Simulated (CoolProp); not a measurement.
Model: reference Helmholtz-energy equation of state, Akasaka 2012, in CoolProp.

For CF3OCH3 (HFE-143m), give the phase and the cv (kJ/(kg K)), Joule-Thomson coefficient (K/MPa), fugacity coefficient at 33.95 °C and 7200 kPa; 68.55 °C and 7200 kPa.


- 33.95 °C and 7200 kPa: liquid; cv 0.995, Joule-Thomson coefficient -0.104, fugacity coefficient 0.110
- 68.55 °C and 7200 kPa: liquid; cv 1.04, Joule-Thomson coefficient 0.182, fugacity coefficient 0.222
